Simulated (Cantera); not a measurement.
An isothermal, constant-pressure homogeneous reactor starts with 0.337 % C₂H₄, 0.683 % O₂, 99.0 % N₂, equivalence ratio 1.5, at 1525 K and 101000 Pa.

Computed with Cantera and GRI-Mech 3.0 (53 species, 325 reactions). GRI-Mech 3.0 was tuned for natural gas; its chemistry of ethylene as a main component is partial and can be far from experiment.

One state of this run: x C₂H₄ = <1e-12; x O₂ = 2.70e-10; x CH₃ = <1e-12; x NO = 1.14e-5; x O = 3.13e-10; x C₂H₆ = <1e-12; x CH₄ = <1e-12. x: mole fraction; the columns are a selection and need not sum to one.

Task: Which value of t (s) does it belong to?
(A) 1.03
(B) 0.00115
(C) 0.264
(D) 0.000295

Result: A, 1.03
